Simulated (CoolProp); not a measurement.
A single-stage vapour-compression cycle with the fluid: evaporating at 206.15 K (dew point), condensing at 230.15 K (bubble point), superheat 5 K, subcooling 8 K, compressor efficiency 0.75, no pressure losses. The same conditions are run with several fluids, on thermodynamics alone (safety and materials aside).

Computed with CoolProp (reference Helmholtz-energy equation of state of each fluid (hydrogen sulfide: Lemmon 2006; fluoroethane (R161): Wu 2012; R1123: Akasaka 2020; propylene: Lemmon 2013; C3F8 (R218): Lemmon 2006; R115: Lemmon 2016)).

```tsv
fluid	cooling COP	pressure ratio	discharge temperature (K)	refrigerating effect (kJ/kg)	volumetric capacity (kJ/m³)
hydrogen sulfide	5.84	3.18	303.3	527	741
fluoroethane (R161)	6.04	3.75	277.7	429	248
R1123	6.08	3.20	261.9	213	761
propylene	6.10	3.26	266.2	431	401
C3F8 (R218)	6.20	3.74	238.0	104	229
R115	6.21	3.55	244.9	124	265
```
